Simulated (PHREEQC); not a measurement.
Predominance of Mn at 25 °C: total Mn 6e-06 mol/kgw, in an inert sodium salt; pH is set by adding NaOH or an inert acid, and the ionic strength runs from 0.0010 to 0.14 mol/kgw over the map. No CO2 enters from the air. The second axis is pe, inside the stability field of water, with full redox equilibrium. The run lets Pyrochroite, Pyrolusite, Manganite, Hausmannite, Bixbyite precipitate or redissolve, and no other solid.  Each point names the form that holds most of the Mn.

Model: ion-association model, wateq4f.dat, run in PHREEQC.

**Question.** Which form predominates at each of these points? (1) pH 11, pe 2 (Eh 0.12 V); (2) pH 9, pe 9.5 (Eh 0.56 V); (3) pH 6, pe 3.5 (Eh 0.21 V); (4) pH 13, pe -2.5 (Eh -0.15 V); (5) pH 13, pe -8.5 (Eh -0.50 V); (6) pH 8, pe 11 (Eh 0.65 V).

**Answer.** (1) Hausmannite (solid); (2) Pyrolusite (solid); (3) Mn+2; (4) Hausmannite (solid); (5) Pyrochroite (solid); (6) Pyrolusite (solid).

Phases and species missing from the database can't appear, and slow reactions may keep a real system off this map.
